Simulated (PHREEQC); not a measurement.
Dissolve 56 mmol/kgw Na2CO3, 4.8 mmol/kgw K2SO4 and 0.00022 mmol/kgw H4SiO4 at 20 °C. Closed to the air; pH follows from the charge balance.

Equilibrium calculation in PHREEQC: ion-association model, phreeqc.dat.

Give the saturation index SI = log(IAP/K) of SiO2(a) (SiO2), Chalcedony (SiO2), Quartz (SiO2), before anything precipitates. Which could form?

SiO2(a) -5.46; Chalcedony -4.61; Quartz -4.16. All of them are undersaturated. (pH 11.32.)
